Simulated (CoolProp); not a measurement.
A simple Rankine cycle with diethyl ether: condensing at 309.15 K, boiler at 1.27 MPa, turbine inlet 406.6 K, turbine efficiency 0.6, pump efficiency 0.7, no recuperator. Each further row changes one setting.

Values from CoolProp's reference Helmholtz-energy equation of state, Thol 2014.

```
case                             thermal efficiency (%)  net work (kJ/kg)  heat in (kJ/kg)  turbine exit temperature (K)  volume ratio over the turbine
-------------------------------  ----------------------  ----------------  ---------------  ----------------------------  -----------------------------
as stated                                          10.6               ___              497                         357.8                           13.5
turbine inlet 426.6 K                              10.5              57.3              545                         380.8                            ___
condensing temperature 301.15 K                    11.4              58.9              ___                         353.8                           18.0
boiler pressure 0.889 MPa                           9.4              48.2              514                         369.0                           8.72
turbine efficiency 0.5                              8.7              43.4              497                         362.7                           13.7
```

Problem. Complete the blanks.

Solution. 
- as stated, net work (kJ/kg): 52.6
- turbine inlet 426.6 K, volume ratio over the turbine: 12.9
- condensing temperature 301.15 K, heat in (kJ/kg): 516
